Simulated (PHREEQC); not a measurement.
PHREEQC input (ion-association model, wateq4f.dat):

```
SOLUTION 1
  temp 50
  units mmol/kgw
  pH 7 charge
  S(-2) 19
  Cl 1.4
  As(3) 0.073
  Na 0.073
END
```

Output (species under 1e-10 mol/kgw left out):

```
Initial solution 1.

-----------------------------Solution composition------------------------------

	Elements           Molality       Moles

	As(3)             7.300e-05   7.300e-05
	Cl                1.400e-03   1.400e-03
	Na                7.300e-05   7.300e-05
	S(-2)             1.900e-02   1.900e-02

----------------------------Description of solution----------------------------

                                       pH  =   2.886      Charge balance
                                       pe  =   4.000
                        Activity of water  =   1.000
                 Ionic strength (mol/kgw)  =   1.429e-03
                       Mass of water (kg)  =   1.000e+00
                 Total alkalinity (eq/kg)  =  -1.327e-03
                       Temperature (°C)  =  50.00
                  Electrical balance (eq)  =  -1.918e-15
 Percent error, 100*(Cat-|An|)/(Cat+|An|)  =  -0.00
                               Iterations  =   9
                                  Total H  = 1.110515e+02
                                  Total O  = 5.550622e+01

----------------------------Distribution of species----------------------------

                                               Log       Log       Log    mole V
   Species          Molality    Activity  Molality  Activity     Gamma  cm³/mol

   H+              1.356e-03   1.300e-03    -2.868    -2.886    -0.018      0.00
   H2O             5.551e+01   9.996e-01     1.744    -0.000     0.000     18.23
As(3)         7.300e-05
   As3S4(HS)2-     2.362e-05   2.261e-05    -4.627    -4.646    -0.019     (0)
   AsS(OH)(HS)-    2.126e-06   2.035e-06    -5.672    -5.691    -0.019     (0)
   H3AsO3          1.614e-10   1.615e-10    -9.792    -9.792     0.000     (0)
Cl            1.400e-03
   Cl-             1.400e-03   1.339e-03    -2.854    -2.873    -0.019     (0)
Na            7.300e-05
   Na+             7.300e-05   6.985e-05    -4.137    -4.156    -0.019     (0)
S(-2)         1.900e-02
   H2S             1.885e-02   1.886e-02    -1.725    -1.725     0.000     (0)
   As3S4(HS)2-     2.362e-05   2.261e-05    -4.627    -4.646    -0.019     (0)
   HS-             3.115e-06   2.979e-06    -5.507    -5.526    -0.019     (0)
   AsS(OH)(HS)-    2.126e-06   2.035e-06    -5.672    -5.691    -0.019     (0)

------------------------------Saturation indices-------------------------------

  Phase               SI** log IAP   log K(323 K,   1 atm)

  Arsenolite      -18.61    -19.58   -0.97  As2O3
  As2S3(am)        -3.23    -44.82  -41.59  As2S3
  As_native       -19.48    -30.45  -10.97  As
  Claudetite      -18.63    -19.58   -0.95  As2O3
  H2(g)           -13.77    -17.02   -3.25  H2
  H2O(g)           -0.91     -0.00    0.91  H2O
  H2S(g)           -0.47     -1.72   -1.26  H2S
  Halite           -8.66     -7.03    1.63  NaCl
  O2(g)           -47.86    -50.89   -3.03  O2
  Orpiment         -2.08    -44.82  -42.73  As2S3
  Realgar          -6.90    -25.09  -18.19  AsS
  Sulfur            7.71     -6.87  -14.58  S

**For a gas, SI = log10(fugacity). Fugacity = pressure * phi / 1 atm.
  For ideal gases, phi = 1.
```

This is a speciation only: nothing precipitates in the calculation. Away from 25 °C the constants follow the database's enthalpies or fits; those with neither stay at their 25 °C values. The polysulfide entries of wateq4f.dat were taken out for this run. Rows of some solids may be left out of the saturation table. The pe isn't typed and stays at its default of 4, so the indices of metals, sulfur and redox gases mean little. Solids whose constants lack an enthalpy keep their 25 °C log K in the table.
